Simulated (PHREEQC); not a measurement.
PHREEQC input (ion-association model, wateq4f.dat):

```
SOLUTION_SPECIES
  PO4-3 + 3H+ = H3PO4  # constants of phreeqc.dat
    -log_k 21.721
    -delta_h -10.1 kJ
SOLUTION 1
  temp 40
  units mol/kgw
  pH 7 charge
  P 0.081
  Na 0.1089
  Cl 0.0039
END
```

Output (species under 1e-08 mol/kgw left out):

```
Initial solution 1.

-----------------------------Solution composition------------------------------

	Elements           Molality       Moles

	Cl                3.900e-03   3.900e-03
	Na                1.089e-01   1.089e-01
	P                 8.100e-02   8.100e-02

----------------------------Description of solution----------------------------

                                       pH  =   6.409      Charge balance
                                       pe  =   4.000
                        Activity of water  =   0.997
                 Ionic strength (mol/kgw)  =   1.298e-01
                       Mass of water (kg)  =   1.000e+00
                 Total alkalinity (eq/kg)  =   2.400e-02
                       Temperature (°C)  =  40.00
                  Electrical balance (eq)  =  -3.743e-13
 Percent error, 100*(Cat-|An|)/(Cat+|An|)  =  -0.00
                               Iterations  =   7
                                  Total H  = 1.111504e+02
                                  Total O  = 5.583022e+01

----------------------------Distribution of species----------------------------

                                               Log       Log       Log    mole V
   Species          Molality    Activity  Molality  Activity     Gamma  cm³/mol

   H+              4.809e-07   3.899e-07    -6.318    -6.409    -0.091      0.00
   OH-             9.948e-08   7.320e-08    -7.002    -7.135    -0.133     (0)
   H2O             5.551e+01   9.967e-01     1.744    -0.001     0.000     18.16
Cl            3.900e-03
   Cl-             3.900e-03   2.883e-03    -2.409    -2.540    -0.131     (0)
Na            1.089e-01
   Na+             1.073e-01   8.178e-02    -0.969    -1.087    -0.118     (0)
   NaHPO4-         1.568e-03   1.203e-03    -2.805    -2.920    -0.115     (0)
P             8.100e-02
   H2PO4-          5.699e-02   4.375e-02    -1.244    -1.359    -0.115     (0)
   HPO4-2          2.244e-02   7.547e-03    -1.649    -2.122    -0.473     (0)
   NaHPO4-         1.568e-03   1.203e-03    -2.805    -2.920    -0.115     (0)
   H3PO4           2.890e-06   2.978e-06    -5.539    -5.526     0.013     (0)
   PO4-3           1.347e-07   1.161e-08    -6.871    -7.935    -1.065     (0)

------------------------------Saturation indices-------------------------------

  Phase               SI** log IAP   log K(313 K,   1 atm)

  H2(g)           -20.82    -24.03   -3.21  H2
  H2O(g)           -1.14     -0.00    1.14  H2O
  Halite           -5.24     -3.63    1.61  NaCl
  O2(g)           -36.73    -39.71   -2.98  O2

**For a gas, SI = log10(fugacity). Fugacity = pressure * phi / 1 atm.
  For ideal gases, phi = 1.
```

No solid was allowed to form. H3PO4, which wateq4f.dat lacks, is added to it with the constant of phreeqc.dat. Away from 25 °C the constants follow the database's enthalpies or fits; those with neither stay at their 25 °C values. Rows of some solids may be left out of the saturation table. The pe isn't typed and stays at its default of 4, so the indices of metals, sulfur and redox gases mean little. Solids whose constants lack an enthalpy keep their 25 °C log K in the table.
